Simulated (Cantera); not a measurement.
An isothermal, constant-pressure homogeneous reactor starts with C₂H₄ : O₂ : N₂ = 0.02 : 0.047 : 1 (molar parts), equivalence ratio 1.3, at 1200 K and 6.02 atm. Integrator tolerance rtol = 1e-08.

Model: GRI-Mech 3.0 (53 species, 325 reactions), integrated in Cantera. GRI-Mech 3.0 was tuned for natural gas; its chemistry of ethylene as a main component is partial and can be far from experiment. The temperature is held fixed by assumption; the heat of reaction is taken as removed at once.

### Question
What does this change do: O2 0.047 to 0.011 parts?

### Answer
```tsv
quantity	before	after
x(C₂H₄) at 70.0 s	4.07e-7 (gas-phase equilibrium <1e-12)	0.00320 (gas-phase equilibrium 0.000349)
x(O₂) at 70.0 s	<1e-12 (gas-phase equilibrium <1e-12)	<1e-12 (gas-phase equilibrium <1e-12)
x(C₂H₆) at 70.0 s	1.63e-9 (gas-phase equilibrium <1e-12)	2.25e-5 (gas-phase equilibrium 4.77e-6)
x(NO) at 70.0 s	1.27e-11 (gas-phase equilibrium 5.89e-12)	<1e-12 (gas-phase equilibrium <1e-12)
x(O) at 70.0 s	<1e-12 (gas-phase equilibrium <1e-12)	<1e-12 (gas-phase equilibrium <1e-12)
```
GRI-Mech 3.0 stops at C3 and has no aromatics, soot or wall deposition, so with more carbon than oxygen in the feed, carbon stays in small species such as C2H2 where larger ones or solid carbon would form.
